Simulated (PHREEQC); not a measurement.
PHREEQC input (ion-association model, wateq4f.dat):

```
SOLUTION 1
  temp 25
  units mol/kgw
  pH 7 charge
  N(5) 0.146
  Cu(2) 0.073
  Cl 0.23
  Na 0.23
END
```

Output (species under 1e-10 mol/kgw left out):

```
Initial solution 1.

-----------------------------Solution composition------------------------------

	Elements           Molality       Moles

	Cl                2.300e-01   2.300e-01
	Cu(2)             7.300e-02   7.300e-02
	N(5)              1.460e-01   1.460e-01
	Na                2.300e-01   2.300e-01

----------------------------Description of solution----------------------------

                                       pH  =   4.384      Charge balance
                                       pe  =   4.000
                        Activity of water  =   0.989
                 Ionic strength (mol/kgw)  =   4.284e-01
                       Mass of water (kg)  =   1.000e+00
                 Total alkalinity (eq/kg)  =   3.254e-17
                       Temperature (°C)  =  25.00
                  Electrical balance (eq)  =   3.361e-15
 Percent error, 100*(Cat-|An|)/(Cat+|An|)  =   0.00
                               Iterations  =   9
                                  Total H  = 1.110125e+02
                                  Total O  = 5.594427e+01

----------------------------Distribution of species----------------------------

                                               Log       Log       Log    mole V
   Species          Molality    Activity  Molality  Activity     Gamma  cm³/mol

   H+              5.369e-05   4.132e-05    -4.270    -4.384    -0.114      0.00
   OH-             3.714e-10   2.395e-10    -9.430    -9.621    -0.190     (0)
   H2O             5.551e+01   9.886e-01     1.744    -0.005     0.000     18.07
Cl            2.300e-01
   Cl-             2.195e-01   1.437e-01    -0.659    -0.843    -0.184     (0)
   CuCl+           9.603e-03   6.352e-03    -2.018    -2.197    -0.179     (0)
   CuCl2           4.441e-04   4.901e-04    -3.353    -3.310     0.043     (0)
   CuCl3-          3.777e-07   2.499e-07    -6.423    -6.602    -0.179     (0)
   CuCl4-2         7.918e-10   1.799e-10    -9.101    -9.745    -0.644     (0)
Cu(2)         7.300e-02
   Cu+2            6.290e-02   1.643e-02    -1.201    -1.784    -0.583     (0)
   CuCl+           9.603e-03   6.352e-03    -2.018    -2.197    -0.179     (0)
   CuCl2           4.441e-04   4.901e-04    -3.353    -3.310     0.043     (0)
   Cu2(OH)2+2      2.370e-05   6.758e-06    -4.625    -5.170    -0.545     (0)
   CuOH+           5.941e-06   3.930e-06    -5.226    -5.406    -0.179     (0)
   CuCl3-          3.777e-07   2.499e-07    -6.423    -6.602    -0.179     (0)
   Cu(OH)2         1.780e-07   1.964e-07    -6.750    -6.707     0.043     (0)
   CuCl4-2         7.918e-10   1.799e-10    -9.101    -9.745    -0.644     (0)
N(5)          1.460e-01
   NO3-            1.460e-01   9.150e-02    -0.836    -1.039    -0.203     (0)
Na            2.300e-01
   Na+             2.300e-01   1.638e-01    -0.638    -0.786    -0.147     (0)

------------------------------Saturation indices-------------------------------

  Phase               SI** log IAP   log K(298 K,   1 atm)

  Atacamite         1.39      8.73    7.34  Cu2(OH)3Cl
  Cu(OH)2          -1.67      6.97    8.64  Cu(OH)2
  Cu2(OH)3NO3      -0.71      8.53    9.24  Cu2(OH)3NO3
  H2(g)           -16.77    -19.92   -3.15  H2
  H2O(g)           -1.51     -0.00    1.51  H2O
  Halite           -3.21     -1.63    1.58  NaCl
  Melanothallite   -7.20     -3.47    3.73  CuCl2
  O2(g)           -49.66    -52.55   -2.89  O2
  Tenorite         -0.64      6.98    7.62  CuO

**For a gas, SI = log10(fugacity). Fugacity = pressure * phi / 1 atm.
  For ideal gases, phi = 1.
```

This is a speciation only: nothing precipitates in the calculation. Examples of supersaturated solids here: Atacamite. Others may be too. Rows of some solids may be left out of the saturation table. The pe isn't typed and stays at its default of 4, so the indices of metals, sulfur and redox gases mean little.
